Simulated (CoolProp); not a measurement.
The fluid at 615 K and 8.57 MPa flows at 2.4 m/s in a round tube of 50 mm bore and 1.5 µm roughness, fully developed (64/Re and Nu = 3.66 if laminar; Colebrook and Gnielinski if turbulent). The same conditions are run with several fluids, on thermodynamics alone (safety and materials aside).

Model: reference Helmholtz-energy equation of state of each fluid (ethylbenzene: Zhou 2012; o-xylene: Zhou 2012; p-xylene: Zhou 2012; m-xylene: Zhou 2012; n-dodecane: Lemmon 2004), in CoolProp.

### Question
Rank ethylbenzene, o-xylene, p-xylene, m-xylene, n-dodecane by Reynolds number, highest first.

### Answer
m-xylene (904000), ethylbenzene (892000), p-xylene (838000), o-xylene (770000), n-dodecane (584000)

| fluid | Darcy friction factor | pressure drop (Pa/m) | heat-transfer coefficient (W/(m² K)) | mass flow (kg/h) |
|---|---|---|---|---|
| ethylbenzene | 0.0125 | 384 | 4030 | 9080 |
| o-xylene | 0.0127 | 409 | 3910 | 9460 |
| p-xylene | 0.0126 | 383 | 3950 | 8960 |
| m-xylene | 0.0124 | 376 | 3960 | 8900 |
| n-dodecane | 0.0133 | 388 | 3700 | 8610 |

Transport values come from each fluid's own correlations; those of ethylbenzene are estimates that may be off by 10 % or more.
